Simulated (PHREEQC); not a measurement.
Part of a PHREEQC output (ion-association model, phreeqc.dat) (species under 1e-09 mol/kgw left out):

```
Initial solution 1.

-----------------------------Solution composition------------------------------

	Elements           Molality       Moles

	Al                8.100e-03   8.100e-03
	C(4)              1.500e-02   1.500e-02
	K                 3.000e-02   3.000e-02
	N(-3)             3.800e-02   3.800e-02
	Na                8.100e-03   8.100e-03

----------------------------Description of solution----------------------------

                                       pH  =  11.143      Charge balance
                                       pe  =   4.000
    Specific Conductance (µS/cm,  25°C)  = 4046
                        Density (g/cm³)  =   0.99959
                               Volume (L)  =   1.00412
                        Activity of water  =   0.998
                 Ionic strength (mol/kgw)  =   5.090e-02
                       Mass of water (kg)  =   1.000e+00
                 Total alkalinity (eq/kg)  =   1.004e-01
                       Total CO2 (mol/kg)  =   1.500e-02
                       Temperature (°C)  =  25.00
                  Electrical balance (eq)  =   3.540e-11
 Percent error, 100*(Cat-|An|)/(Cat+|An|)  =   0.00
                               Iterations  =  10
                                  Total H  = 1.111623e+02
                                  Total O  = 5.558535e+01

----------------------------Distribution of species----------------------------

                                               Log       Log       Log    mole V
   Species          Molality    Activity  Molality  Activity     Gamma  cm³/mol

   OH-             1.734e-03   1.405e-03    -2.761    -2.852    -0.091     -3.87
   H2O             5.551e+01   9.983e-01     1.744    -0.001     0.000     18.07
Al            8.100e-03
   Al(OH)4-        8.100e-03   6.640e-03    -2.092    -2.178    -0.086     (0)
   Al(OH)3         2.509e-08   2.539e-08    -7.600    -7.595     0.005     (0)
C(4)          1.500e-02
   CO3-2           1.303e-02   6.114e-03    -1.885    -2.214    -0.329     -4.52
   HCO3-           1.133e-03   9.378e-04    -2.946    -3.028    -0.082     24.98
   NaCO3-          8.309e-04   6.815e-04    -3.080    -3.167    -0.086     -0.61
   NaHCO3          3.120e-06   3.157e-06    -5.506    -5.501     0.005      1.80
   CO2             1.502e-08   1.519e-08    -7.823    -7.818     0.005     34.43
K             3.000e-02
   K+              3.000e-02   2.435e-02    -1.523    -1.613    -0.091      9.17
N(-3)         3.800e-02
   NH3             3.740e-02   3.784e-02    -1.427    -1.422     0.005     24.42
   NH4+            5.973e-04   4.777e-04    -3.224    -3.321    -0.097     18.11
Na            8.100e-03
   Na+             7.266e-03   5.986e-03    -2.139    -2.223    -0.084     -1.21
   NaCO3-          8.309e-04   6.815e-04    -3.080    -3.167    -0.086     -0.61
   NaHCO3          3.120e-06   3.157e-06    -5.506    -5.501     0.005      1.80

------------------------------Saturation indices-------------------------------

  Phase               SI** log IAP   log K(298 K,   1 atm)

  Al(OH)3(a)       -1.45      9.35   10.80  Al(OH)3
  CO2(g)           -6.35     -7.82   -1.47  CO2
  Gibbsite          1.24      9.35    8.11  Al(OH)3
  H2(g)           -30.34    -33.44   -3.10  H2
  H2O(g)           -1.50     -0.00    1.50  H2O
  NH3(g)           -3.22     -1.42    1.80  NH3
  O2(g)           -22.62    -25.51   -2.89  O2

**For a gas, SI = log10(fugacity). Fugacity = pressure * phi / 1 atm.
  For ideal gases, phi = 1.
```

Problem. What share of the Na does its main species hold, and what mean charge does dissolved Na carry?

Solution. Na+ holds 90 % of the Na; over all its species the charge per Na is 0.79.

No solid was allowed to form. The solution is supersaturated, for example in Gibbsite (slow to form), so a real one may precipitate; this is no full list. Complexes and solids missing from the database can't appear. Carbamate, which ammonia and carbonate form, is missing from the database. Rows of some solids may be left out of the saturation table. The pe isn't typed and stays at its default of 4, so the indices of metals, sulfur and redox gases mean little. The printed conductance leaves out ions that have no diffusion coefficient in the database.
